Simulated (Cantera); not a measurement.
Feed: 1 mol Ti, 18 mol CO, 20 mol N₂, equilibrated at 20.0 bar.

Equilibrium computed with Cantera from the NASA thermochemical tables; the gas is ideal and each condensed phase is pure. Candidate condensed phases: C, Ti, TiC, TiN, TiO, TiO₂, Ti₂O₃, Ti₃O₅, Ti₄O₇; 27 gas species. TiN: taken at fixed stoichiometry. Condensed phases not in the tables: Magnéli phases beyond Ti₄O₇. Kinetics and transport are ignored.

log p: log10 of the partial pressure in bar; n: condensed amount in mol.

```csv
T (K),log p N₂,log p CO,log p CO₂,log p C₂N₂,log p CN,n C(graphite),n TiO₂(rutile),n Ti₄O₇(s),n Ti₃O₅(s),n TiN(s)
1223,1.06,0.88,-0.10,[?],<-10,3.39,1.00,0,0,0
1298,1.05,0.92,-0.44,[?],<-10,2.65,1.00,0,0,0
1373,1.05,0.94,-0.77,[?],<-10,2.30,1.00,0,0,0
1448,1.05,0.94,-1.09,[?],-10.06,2.15,1.00,0,0,0
1523,1.04,0.95,-1.37,[?],-9.29,1.83,0,0.250,0,0
1598,1.04,0.95,-1.63,[?],-8.59,1.71,0,0,0.333,0
1673,1.04,0.95,-1.86,[?],-7.95,1.69,0,0,0.333,0
1748,1.02,0.98,-2.02,[?],-7.38,0.0177,0,0,0,1.00
1823,1.02,0.98,-2.22,[?],-6.84,0.0112,0,0,0,1.00
```

Task: Complete the blanks.

Result: 
- 1223, log p C₂N₂: -9.86
- 1298, log p C₂N₂: -9.10
- 1373, log p C₂N₂: -8.42
- 1448, log p C₂N₂: -7.80
- 1523, log p C₂N₂: -7.25
- 1598, log p C₂N₂: -6.75
- 1673, log p C₂N₂: -6.29
- 1748, log p C₂N₂: -5.90
- 1823, log p C₂N₂: -5.51
